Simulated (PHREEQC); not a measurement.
NaOH is added in steps, without added water, to 1 kg of water holding 5.1 mmol/kgw HF, 6.3 mmol/kgw NH4F and 0.28 mmol/kgw (NH4)2SiF6, at 70 °C. Oxygen alone is held at its pressure in air (log pO2 = -0.68). No CO2 enters from the air. No solid was allowed to form.

Base run: PHREEQC, ion-association model, wateq4f.dat. Each further column changes one thing. The table gives H4SiO4 (mol/kgw).

```tsv
NaOH added (mol)	base	Davies equation for every ion	all activity coefficients set to 1	database phreeqc.dat	metal-ligand complexes left out
0	3.56e-5	3.53e-5	4.07e-5	3.51e-5	3.56e-5
0.002	8.58e-5	8.52e-5	9.47e-5	8.53e-5	8.57e-5
0.004	0.000206	0.000206	0.000214	0.000206	0.000206
0.007	0.000277	0.000277	0.000278	0.000277	0.000277
0.009	0.000267	0.000267	0.000269	0.000267	0.000267
0.011	0.000243	0.000243	0.000246	0.000242	0.000243
0.013	0.000147	0.000147	0.000152	0.000148	0.000147
0.015	4.22e-5	4.21e-5	4.25e-5	4.38e-5	4.22e-5
0.017	2.17e-5	2.16e-5	2.18e-5	2.26e-5	2.17e-5
0.02	1.23e-5	1.22e-5	1.24e-5	1.28e-5	1.23e-5
0.022	9.44e-6	9.39e-6	9.56e-6	9.89e-6	9.44e-6
0.024	7.64e-6	7.60e-6	7.76e-6	8.01e-6	7.64e-6
```

At this temperature some constants are extrapolated from 25 °C, and those without enthalpy data are left unchanged. SiF6-2 is the database's only silicon fluoride. phreeqc.dat and wateq4f.dat share most of their constants, so their agreement is no independent check.
